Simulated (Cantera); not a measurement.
Source: NASA polynomial tables (part measured, part estimated), evaluated in Cantera. Values are per mole of reaction as written; species without (g) are pure solids or liquids, kept so even where they would boil at 1 bar. VO: taken at fixed stoichiometry.

5 V₂O₄ + 2 NH₃(g) → 10 VO + 2 NO₂(g) + 3 H₂O₂(g)

```
T (K)  ΔH° (kJ)  ΔS° (J/K)  ΔG° (kJ)  log10 K  condensed phases
-----  --------  ---------  --------  -------  ----------------
375           ?          ?         ?        ?    V₂O₄(s), VO(s)
525      2517.2      522.4    2243.0  -223.16    V₂O₄(s), VO(s)
675      2510.6      511.3    2165.5  -167.57    V₂O₄(s), VO(s)
825      2505.3      504.1    2089.4  -132.29    V₂O₄(s), VO(s)
975      2501.6      500.0    2014.2  -107.90    V₂O₄(s), VO(s)
1125     2499.3      497.8    1939.3   -90.04    V₂O₄(s), VO(s)
1275          ?          ?         ?        ?    V₂O₄(s), VO(s)
1425     2499.4      497.7    1790.1   -65.62    V₂O₄(s), VO(s)
1575     2501.7      499.2    1715.4   -56.89    V₂O₄(s), VO(s)
1725     2505.3      501.5    1640.3   -49.67    V₂O₄(s), VO(s)
1875     1940.2      190.5    1583.0   -44.10    V₂O₄(l), VO(s)
```

**Question.** Some entries are withheld; supply them.

**Answer.** 
- 375, ΔH° (kJ): 2523.4
- 375, ΔS° (J/K): 536.2
- 375, ΔG° (kJ): 2322.4
- 375, log10 K: -323.48
- 1275, ΔH° (kJ): 2498.6
- 1275, ΔS° (J/K): 497.2
- 1275, ΔG° (kJ): 1864.7
- 1275, log10 K: -76.39
